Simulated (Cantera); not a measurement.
Cantera run:

```python
import numpy as np
import cantera as ct

gas_names = """
    NH3 H N2
""".split()
cond_names = """
    Cr2N(s) CrN(s)
""".split()


# ... load() reads the species with a 1 bar reference pressure and builds the phases ...
species = {s.name: s for s in load("nasa_gas.yaml", gas_names) + load("nasa_condensed.yaml", cond_names)}
# Each term lists the table entries of one substance; the one whose range holds T is used.
reactions = {
    'NH3(g) + Cr2N = 2 CrN + 3 H(g)':
        [(-1, ['NH3']), (-1, ['Cr2N(s)']), (2, ['CrN(s)']), (3, ['H'])],
    '4 CrN = N2(g) + 2 Cr2N':
        [(-4, ['CrN(s)']), (1, ['N2']), (2, ['Cr2N(s)'])],
}


def pick(names, T):
    return next(species[n] for n in names if species[n].thermo.min_temp <= T <= species[n].thermo.max_temp)


results = []
for label, terms in reactions.items():
    print(label)
    print("     T/K   dH/kJ  dS/(J/K)   dG/kJ   log10 K")
    for T in [750, 850, 950, 1050, 1150, 1250]:
        used = [(nu, pick(names, T)) for nu, names in terms]
        dH = sum(nu * s.thermo.h(T) for nu, s in used) / 1e6
        dS = sum(nu * s.thermo.s(T) for nu, s in used) / 1e3
        dG = dH - T * dS / 1e3
        logK = -dG * 1e6 / (ct.gas_constant * T * np.log(10))
        results.append((label, T, dH, dS, dG, logK, [s.name for _, s in used]))
        print(f"{T:8g} {dH:8.1f} {dS:8.1f} {dG:8.1f} {logK:8.2f}")
```

Output:

```
NH3(g) + Cr2N = 2 CrN + 3 H(g)
     T/K   dH/kJ  dS/(J/K)   dG/kJ   log10 K
     750    610.3    202.5    458.4   -31.92
     850    613.3    206.3    437.9   -26.91
     950    615.8    209.1    417.1   -22.94
    1050    618.0    211.3    396.1   -19.71
    1150    619.8    213.0    374.9   -17.03
    1250    621.3    214.2    353.5   -14.77
4 CrN = N2(g) + 2 Cr2N
     T/K   dH/kJ  dS/(J/K)   dG/kJ   log10 K
     750    210.5    155.0     94.3    -6.57
     850    210.0    154.2     78.9    -4.85
     950    209.8    154.0     63.5    -3.49
    1050    209.9    154.2     48.0    -2.39
    1150    210.4    154.6     32.6    -1.48
    1250    211.2    155.3     17.1    -0.71
```

Standard-state values (1 bar) from the NASA 1993 polynomials, evaluated with Cantera. Condensed species are held in their standard states even where they would react or evaporate.
